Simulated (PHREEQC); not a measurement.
Make-up at 25 °C: 0.00031 mol (CH3)4NCl, 0.003 mol Fe2(SO4)3 and 1.5e-05 mol NH4HCO3 per kg of water. Closed to the air; pH follows from the charge balance.

All values are PHREEQC results (ion-association model, wateq4f.dat), not measurements.

Question: Give the saturation index SI = log(IAP/K) of Goethite (FeOOH), Hematite (Fe2O3), Fe(OH)3(a) (Fe(OH)3), before anything precipitates. Which could form?

Answer: Goethite +5.85; Hematite +13.71; Fe(OH)3(a) -0.04. Supersaturated: Goethite, Hematite. (pH 2.92.)

(CH3)4N+ isn't in the database: it is added as a free cation with an ion size of 4 Å.

A positive SI says that a solid can form, not how fast.
